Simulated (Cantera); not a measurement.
What does this Cantera script print?

```python
import numpy as np
import cantera as ct

gas_names = """
    Br Br2 H HBr H2 Si SiBr SiBr2 SiBr3 SiBr4 SiH SiHBr3 SiH2 SiH2Br2 SiH3 SiH3Br SiH4 Si2 Si3
""".split()
cond_names = """
    Br2(cr) Br2(L) Si(cr) Si(L)
""".split()


# ... load() reads the species with a 1 bar reference pressure and builds the phases ...
atoms = {
    'Si': {'Si': 1},
    'HBr': {'H': 1, 'Br': 1},
}
top_T = {}  # K; cautious upper limits of use, not melting points


# ... equilibrate(T, P, feed) seeds the gas with the atoms and calls Mixture.equilibrate('TP', solver="vcs", rtol=1e-11, max_steps=5000) ...
results = []
feed = {'Si': 1, 'HBr': 1}  # mol
P = 540  # Pa
for T in [1323, 1373, 1423, 1473, 1523, 1573, 1623, 1673, 1723]:
    mix = equilibrate(T, P, feed)
    results.append((T, P, feed, dict(zip(mix.species_names, mix.species_moles))))

top = {s: max(r[3][s] / sum(r[3][g] for g in gas_names) for r in results) for s in gas_names}
cols = sorted((s for s in top if top[s] > 1e-05), key=lambda s: -top[s])[:8]
seen = [c for c in cond_names if any(r[3].get(c, 0) > 1e-12 for r in results)]
print("log10 of partial pressures in bar; condensed amounts in mol")
print(f"{'T/K':>10s}" + "".join(f"{s[:9]:>10s}" for s in cols + seen))
for T, P, feed, n in results:
    ng = sum(n[g] for g in gas_names)
    print(f"{T:10.4g}" + "".join(f"{np.log10(max(n[s] / ng * P / 1e5, 1e-99)):10.3f}" for s in cols)
          + "".join(f"{n.get(c, 0):10.4g}" for c in seen))
```

Result:

```
log10 of partial pressures in bar; condensed amounts in mol
       T/K        H2     SiBr2       HBr        Br     SiBr4     SiBr3      SiBr         H    Si(cr)     Si(L)
      1323    -2.674    -2.772    -2.872    -5.003    -3.829    -4.088    -7.287    -7.137    0.6554         0
      1373    -2.683    -2.736    -2.873    -4.779    -4.180    -4.199    -6.897    -6.819    0.6416         0
      1423    -2.687    -2.718    -2.878    -4.577    -4.535    -4.325    -6.542    -6.521    0.6339         0
      1473    -2.687    -2.709    -2.886    -4.393    -4.880    -4.453    -6.215    -6.242    0.6296         0
      1523    -2.687    -2.705    -2.895    -4.222    -5.209    -4.579    -5.913    -5.980    0.6274         0
      1573    -2.686    -2.704    -2.904    -4.064    -5.523    -4.700    -5.631    -5.734    0.6266         0
      1623    -2.686    -2.705    -2.913    -3.915    -5.821    -4.817    -5.368    -5.503    0.6269         0
      1673    -2.686    -2.709    -2.924    -3.777    -6.105    -4.930    -5.123    -5.287    0.6283         0
      1723    -2.691    -2.720    -2.924    -3.635    -6.357    -5.032    -4.910    -5.084         0    0.6344
```

Method: chemical equilibrium by Gibbs-energy minimisation in Cantera with the NASA 1993 tables (ideal gas, pure condensed phases). The tables' values for SiBr3, SiBr are old estimates; treat these amounts as uncertain.
